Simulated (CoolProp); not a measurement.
Properties of CF3OCH3 (HFE-143m) along the isobar 453 kPa.

Model: reference Helmholtz-energy equation of state, Akasaka 2012, in CoolProp.

| T (°C) | phase | Z | Joule-Thomson coefficient (K/MPa) |
|---|---|---|---|
| -3.15 | liquid | 0.01711 | -0.2023 |
| 8.45 | liquid | 0.01690 | -0.1471 |
| 19.95 | gas | 0.8725 | 28.53 |
| 31.45 | gas | 0.8917 | 23.88 |
| 43.05 | gas | 0.9068 | 20.62 |
| 54.55 | gas | 0.9189 | 18.10 |
| 66.05 | gas | [?] | 16.04 |
| 77.65 | gas | 0.9375 | 14.31 |
| 89.15 | gas | 0.9446 | 12.85 |
| 100.75 | gas | 0.9507 | 11.60 |
| 112.25 | gas | 0.9560 | 10.54 |
| 123.75 | gas | [?] | 9.613 |
| 135.35 | gas | 0.9646 | 8.801 |
| 146.85 | gas | [?] | [?] |

Question: Complete the blanks.

Answer: 
- 66.05, Z: 0.9290
- 123.75, Z: 0.9606
- 146.85, Z: 0.9681
- 146.85, Joule-Thomson coefficient (K/MPa): 8.095
